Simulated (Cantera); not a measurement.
Source: NASA polynomial tables (part measured, part estimated), evaluated in Cantera. Values are per mole of reaction as written; species without (g) are pure solids or liquids, kept so even where they would boil at 1 bar.

2 HCl(g) + Ti → TiCl2 + 2 H(g), with ΔH° = 105.2 kJ and ΔS° = -87.6 J/K at 300 K.

### Question
How far is the shortcut ΔG° ≈ ΔH°(300 K) − T·ΔS°(300 K) from the full temperature-dependent value at 598, 648, 698, 748, 798, 848, 898, 948, 998, 1048 K?

### Answer
```json
[
 {"T (K)": "598", "shortcut (kJ)": "157.6", "full (kJ)": "154.1", "difference (kJ)": "3.4", "difference in log10 K": "-0.30"},
 {"T (K)": "648", "shortcut (kJ)": "161.9", "full (kJ)": "157.4", "difference (kJ)": "4.5", "difference in log10 K": "-0.37"},
 {"T (K)": "698", "shortcut (kJ)": "166.3", "full (kJ)": "160.5", "difference (kJ)": "5.8", "difference in log10 K": "-0.43"},
 {"T (K)": "748", "shortcut (kJ)": "170.7", "full (kJ)": "163.6", "difference (kJ)": "7.1", "difference in log10 K": "-0.50"},
 {"T (K)": "798", "shortcut (kJ)": "175.1", "full (kJ)": "166.5", "difference (kJ)": "8.6", "difference in log10 K": "-0.56"},
 {"T (K)": "848", "shortcut (kJ)": "179.5", "full (kJ)": "169.3", "difference (kJ)": "10.2", "difference in log10 K": "-0.63"},
 {"T (K)": "898", "shortcut (kJ)": "183.8", "full (kJ)": "172.0", "difference (kJ)": "11.8", "difference in log10 K": "-0.69"},
 {"T (K)": "948", "shortcut (kJ)": "188.2", "full (kJ)": "174.6", "difference (kJ)": "13.6", "difference in log10 K": "-0.75"},
 {"T (K)": "998", "shortcut (kJ)": "192.6", "full (kJ)": "177.1", "difference (kJ)": "15.4", "difference in log10 K": "-0.81"},
 {"T (K)": "1048", "shortcut (kJ)": "197.0", "full (kJ)": "179.6", "difference (kJ)": "17.4", "difference in log10 K": "-0.87"}
]
```
The shortcut ignores the heat-capacity change of the reaction.
